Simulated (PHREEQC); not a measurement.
Part of a PHREEQC output (ion-association model, phreeqc.dat) (species under 1e-09 mol/kgw left out):

```
Initial solution 1.

-----------------------------Solution composition------------------------------

	Elements           Molality       Moles

	F                 1.596e-03   1.596e-03
	N(-3)             9.800e-05   9.800e-05
	S(6)              3.900e-03   3.900e-03

----------------------------Description of solution----------------------------

                                       pH  =   2.214      Charge balance
                                       pe  =   4.000
    Specific Conductance (µS/cm,  25°C)  = 2628
                        Density (g/cm³)  =   0.99735
                               Volume (L)  =   1.00307
                        Activity of water  =   1.000
                 Ionic strength (mol/kgw)  =   9.477e-03
                       Mass of water (kg)  =   1.000e+00
                 Total alkalinity (eq/kg)  =  -9.298e-03
                       Temperature (°C)  =  25.00
                  Electrical balance (eq)  =   1.127e-13
 Percent error, 100*(Cat-|An|)/(Cat+|An|)  =   0.00
                               Iterations  =   8
                                  Total H  = 1.110221e+02
                                  Total O  = 5.552182e+01

----------------------------Distribution of species----------------------------

                                               Log       Log       Log    mole V
   Species          Molality    Activity  Molality  Activity     Gamma  cm³/mol

   H+              6.679e-03   6.112e-03    -2.175    -2.214    -0.039      0.00
   H2O             5.551e+01   9.998e-01     1.744    -0.000     0.000     18.07
F             1.596e-03
   HF              1.422e-03   1.425e-03    -2.847    -2.846     0.001     12.50
   F-              1.723e-04   1.555e-04    -3.764    -3.808    -0.045     -1.25
   HF2-            9.401e-07   8.500e-07    -6.027    -6.071    -0.044     22.12
N(-3)         9.800e-05
   NH4+            9.577e-05   8.615e-05    -4.019    -4.065    -0.046     18.02
   NH4SO4-         2.234e-06   2.020e-06    -5.651    -5.695    -0.044     37.70
S(6)          3.900e-03
   SO4-2           2.702e-03   1.820e-03    -2.568    -2.740    -0.172     14.76
   HSO4-           1.196e-03   1.081e-03    -2.922    -2.966    -0.044     40.34
   NH4SO4-         2.234e-06   2.020e-06    -5.651    -5.695    -0.044     37.70

------------------------------Saturation indices-------------------------------

  Phase               SI** log IAP   log K(298 K,   1 atm)

  H2(g)           -12.48    -15.58   -3.10  H2
  H2O(g)           -1.50     -0.00    1.50  H2O
  NH3(g)          -12.89    -11.10    1.80  NH3
  O2(g)           -58.33    -61.22   -2.89  O2

**For a gas, SI = log10(fugacity). Fugacity = pressure * phi / 1 atm.
  For ideal gases, phi = 1.
```

### Question
What share of the F does its main species hold, and what mean charge does dissolved F carry?

### Answer
HF holds 89 % of the F; over all its species the charge per F is -0.11.

Precipitation was switched off in this run. Complexes and solids missing from the database can't appear. Rows of some solids may be left out of the saturation table. The pe isn't typed and stays at its default of 4, so the indices of metals, sulfur and redox gases mean little.
